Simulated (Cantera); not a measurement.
Charge: 1 mol TiC, 0.071 mol C, 0.012 mol N2, at 1650 K and 15.0 Pa.

Equilibrium computed with Cantera from the NASA thermochemical tables; the gas is ideal and each condensed phase is pure. Candidate condensed phases: C, Ti, TiC, TiN; 13 gas species. TiC: taken at fixed stoichiometry. Kinetics and transport are ignored.

What is the equilibrium state?

x(N2): 1.00
n(C(graphite)): 0.0710 mol
n(TiC(s)): 1.00 mol
gas amount: 0.01200 mol
log10 activity of Ti(β) (absent): -5.18
